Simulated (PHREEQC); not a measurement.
PHREEQC input (ion-association model, wateq4f.dat):

```
SOLUTION 1
  temp 25
  units mol/kgw
  pH 7 charge
  N(5) 0.0086
  Cu(2) 0.0043
  B 0.017
  F 0.068
  S(6) 0.19
  Na 0.38
END
```

Output:

```
Initial solution 1.

-----------------------------Solution composition------------------------------

	Elements           Molality       Moles

	B                 1.700e-02   1.700e-02
	Cu(2)             4.300e-03   4.300e-03
	F                 6.800e-02   6.800e-02
	N(5)              8.600e-03   8.600e-03
	Na                3.800e-01   3.800e-01
	S(6)              1.900e-01   1.900e-01

----------------------------Description of solution----------------------------

                                       pH  =   2.473      Charge balance
                                       pe  =   4.000
                        Activity of water  =   0.990
                 Ionic strength (mol/kgw)  =   4.723e-01
                       Mass of water (kg)  =   1.000e+00
                 Total alkalinity (eq/kg)  =  -6.800e-02
                       Temperature (°C)  =  25.00
                  Electrical balance (eq)  =   1.224e-11
 Percent error, 100*(Cat-|An|)/(Cat+|An|)  =   0.00
                               Iterations  =   7
                                  Total H  = 1.110396e+02
                                  Total O  = 5.629712e+01

----------------------------Distribution of species----------------------------

                                               Log       Log       Log    mole V
   Species          Molality    Activity  Molality  Activity     Gamma  cm³/mol

   H+              4.388e-03   3.362e-03    -2.358    -2.473    -0.116      0.00
   OH-             4.629e-12   2.949e-12   -11.335   -11.530    -0.196     (0)
   H2O             5.551e+01   9.904e-01     1.744    -0.004     0.000     18.07
B             1.700e-02
   BF4-            1.448e-02   8.647e-03    -1.839    -2.063    -0.224     (0)
   H3BO3           1.146e-03   1.278e-03    -2.941    -2.894     0.047     (0)
   BF3OH-          1.073e-03   6.405e-04    -2.969    -3.193    -0.224     (0)
   BF2(OH)2-       2.953e-04   1.763e-04    -3.530    -3.754    -0.224     (0)
   BF(OH)3-        8.317e-07   4.965e-07    -6.080    -6.304    -0.224     (0)
   H2BO3-          3.663e-10   2.186e-10    -9.436    -9.660    -0.224     (0)
Cu(2)         4.300e-03
   CuSO4           2.386e-03   2.660e-03    -2.622    -2.575     0.047     (0)
   Cu+2            1.903e-03   4.829e-04    -2.721    -3.316    -0.595     (0)
   CuF+            1.172e-05   8.579e-06    -4.931    -5.067    -0.135     (0)
   CuOH+           2.174e-09   1.423e-09    -8.663    -8.847    -0.184     (0)
   Cu2(OH)2+2      3.084e-12   8.856e-13   -11.511   -12.053    -0.542     (0)
   Cu(OH)2         7.854e-13   8.756e-13   -12.105   -12.058     0.047     (0)
   Cu(OH)3-        2.123e-23   1.554e-23   -22.673   -22.808    -0.135     (0)
   Cu(OH)4-2       3.182e-33   9.136e-34   -32.497   -33.039    -0.542     (0)
F             6.800e-02
   BF4-            1.448e-02   8.647e-03    -1.839    -2.063    -0.224     (0)
   HF              4.415e-03   4.922e-03    -2.355    -2.308     0.047     (0)
   F-              1.532e-03   9.762e-04    -2.815    -3.010    -0.196     (0)
   BF3OH-          1.073e-03   6.405e-04    -2.969    -3.193    -0.224     (0)
   BF2(OH)2-       2.953e-04   1.763e-04    -3.530    -3.754    -0.224     (0)
   NaF             1.194e-04   1.331e-04    -3.923    -3.876     0.047     (0)
   H2F2            5.663e-05   6.314e-05    -4.247    -4.200     0.047     (0)
   HF2-            2.894e-05   1.844e-05    -4.539    -4.734    -0.196     (0)
   CuF+            1.172e-05   8.579e-06    -4.931    -5.067    -0.135     (0)
   BF(OH)3-        8.317e-07   4.965e-07    -6.080    -6.304    -0.224     (0)
H(0)          1.436e-16
   H2              7.178e-17   8.003e-17   -16.144   -16.097     0.047     (0)
N(5)          8.600e-03
   NO3-            8.600e-03   5.315e-03    -2.066    -2.274    -0.209     (0)
Na            3.800e-01
   Na+             3.338e-01   2.370e-01    -0.477    -0.625    -0.149     (0)
   NaSO4-          4.609e-02   3.204e-02    -1.336    -1.494    -0.158     (0)
   NaF             1.194e-04   1.331e-04    -3.923    -3.876     0.047     (0)
O(0)          0.000e+00
   O2              0.000e+00   0.000e+00   -60.242   -60.195     0.047     (0)
S(6)          1.900e-01
   SO4-2           1.284e-01   2.697e-02    -0.892    -1.569    -0.677     (0)
   NaSO4-          4.609e-02   3.204e-02    -1.336    -1.494    -0.158     (0)
   HSO4-           1.316e-02   8.818e-03    -1.881    -2.055    -0.174     (0)
   CuSO4           2.386e-03   2.660e-03    -2.622    -2.575     0.047     (0)

------------------------------Saturation indices-------------------------------

  Phase               SI** log IAP   log K(298 K,   1 atm)

  Antlerite        -9.93     -1.64    8.29  Cu3(OH)4SO4
  Brochantite     -15.36     -0.02   15.34  Cu4(OH)6SO4
  Chalcanthite     -2.27     -4.91   -2.64  CuSO4:5H2O
  Cu(OH)2          -7.02      1.62    8.64  Cu(OH)2
  Cu2(OH)3NO3     -10.74     -1.50    9.24  Cu2(OH)3NO3
  CuF2             -8.72     -9.34   -0.62  CuF2
  CuF2:2H2O        -4.80     -9.35   -4.55  CuF2:2H2O
  CuOCuSO4        -14.79     -3.26   11.53  CuO:CuSO4
  CuSO4            -7.90     -4.89    3.01  CuSO4
  H2(g)           -12.95    -16.10   -3.15  H2
  H2O(g)           -1.51     -0.00    1.51  H2O
  Langite         -16.81     -0.02   16.79  Cu4(OH)6SO4:H2O
  Mirabilite       -1.75     -2.86   -1.11  Na2SO4:10H2O
  O2(g)           -57.30    -60.19   -2.89  O2
  Tenorite         -5.99      1.63    7.62  CuO
  Thenardite       -2.64     -2.82   -0.18  Na2SO4

**For a gas, SI = log10(fugacity). Fugacity = pressure * phi / 1 atm.
  For ideal gases, phi = 1.
```

Precipitation was switched off in this run. Real BF4- forms and hydrolyses slowly; the run takes it at equilibrium. Rows of some solids may be left out of the saturation table. The pe isn't typed and stays at its default of 4, so the indices of metals, sulfur and redox gases mean little.
